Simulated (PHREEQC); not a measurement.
Synthetic water in mmol/kgw, 55 °C, pH 7.44:

| constituent | mmol/kgw |
|---|---|
| Na | 140 |
| K | 0.222 |
| Ca | 0.677 |
| Mg | 17.4 |
| Cl | 141 |
| S(6) | 16 |
| Alkalinity (meq/kgw) | 1.23 |
| Ba | 0.02 |
| Br | 0.238 |
| Sr | 0.122 |
| B | 0.371 |

Valence states are taken as typed.

All values are PHREEQC results (Pitzer model, pitzer.dat), not measurements.

Precipitation was switched off in this run.

### Question
Predict the specific conductance.

### Answer
specific conductance 29200 µS/cm.

### Question
In which forms is B present?

### Answer
B(OH)3 97 %, B(OH)4- 2.5 % of the B.

Saturation is exceeded, for instance for Barite; the values hold only as long as no solid forms. Constants without temperature data keep their 25 °C values here.
